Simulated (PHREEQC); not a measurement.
PHREEQC input (ion-association model, wateq4f.dat):

```
SOLUTION_SPECIES
  PO4-3 + 3H+ = H3PO4  # constants of phreeqc.dat
    -log_k 21.721
    -delta_h -10.1 kJ
SOLUTION 1
  temp 13
  units mmol/kgw
  pH 7 charge
  P 0.44
  Na 0.94
  B 1
  Cl 0.0025
  K 0.0025
END
```

Output (species under 1e-12 mol/kgw left out):

```
Initial solution 1.

-----------------------------Solution composition------------------------------

	Elements           Molality       Moles

	B                 1.000e-03   1.000e-03
	Cl                2.500e-06   2.500e-06
	K                 2.500e-06   2.500e-06
	Na                9.400e-04   9.400e-04
	P                 4.400e-04   4.400e-04

----------------------------Description of solution----------------------------

                                       pH  =   8.314      Charge balance
                                       pe  =   4.000
                        Activity of water  =   1.000
                 Ionic strength (mol/kgw)  =   1.351e-03
                       Mass of water (kg)  =   1.000e+00
                 Total alkalinity (eq/kg)  =   5.000e-04
                       Temperature (°C)  =  13.00
                  Electrical balance (eq)  =  -8.028e-17
 Percent error, 100*(Cat-|An|)/(Cat+|An|)  =  -0.00
                               Iterations  =   7
                                  Total H  = 1.110158e+02
                                  Total O  = 5.551098e+01

----------------------------Distribution of species----------------------------

                                               Log       Log       Log    mole V
   Species          Molality    Activity  Molality  Activity     Gamma  cm³/mol

   OH-             8.160e-07   7.835e-07    -6.088    -6.106    -0.018     (0)
   H+              5.042e-09   4.853e-09    -8.297    -8.314    -0.017      0.00
   H2O             5.551e+01   1.000e+00     1.744    -0.000     0.000     18.03
B             1.000e-03
   H3BO3           9.104e-04   9.107e-04    -3.041    -3.041     0.000     (0)
   H2BO3-          8.956e-05   8.595e-05    -4.048    -4.066    -0.018     (0)
Cl            2.500e-06
   Cl-             2.500e-06   2.401e-06    -5.602    -5.620    -0.018     (0)
K             2.500e-06
   K+              2.498e-06   2.399e-06    -5.602    -5.620    -0.018     (0)
   KHPO4-          1.697e-09   1.630e-09    -8.770    -8.788    -0.017     (0)
Na            9.400e-04
   Na+             9.394e-04   9.024e-04    -3.027    -3.045    -0.017     (0)
   NaHPO4-         6.382e-07   6.133e-07    -6.195    -6.212    -0.017     (0)
P             4.400e-04
   HPO4-2          4.089e-04   3.486e-04    -3.388    -3.458    -0.069     (0)
   H2PO4-          3.041e-05   2.922e-05    -4.517    -4.534    -0.017     (0)
   NaHPO4-         6.382e-07   6.133e-07    -6.195    -6.212    -0.017     (0)
   PO4-3           3.613e-08   2.522e-08    -7.442    -7.598    -0.156     (0)
   KHPO4-          1.697e-09   1.630e-09    -8.770    -8.788    -0.017     (0)
   H3PO4           1.798e-11   1.799e-11   -10.745   -10.745     0.000     (0)

------------------------------Saturation indices-------------------------------

  Phase               SI** log IAP   log K(286 K,   1 atm)

  H2(g)           -24.63    -27.72   -3.10  H2
  H2O(g)           -1.83     -0.00    1.83  H2O
  Halite          -10.22     -8.66    1.55  NaCl
  O2(g)           -38.17    -40.97   -2.79  O2

**For a gas, SI = log10(fugacity). Fugacity = pressure * phi / 1 atm.
  For ideal gases, phi = 1.
```

No solid was allowed to form. H3PO4, which wateq4f.dat lacks, is added to it with the constant of phreeqc.dat. Away from 25 °C the constants follow the database's enthalpies or fits; those with neither stay at their 25 °C values. Rows of some solids may be left out of the saturation table. The pe isn't typed and stays at its default of 4, so the indices of metals, sulfur and redox gases mean little. Solids whose constants lack an enthalpy keep their 25 °C log K in the table.
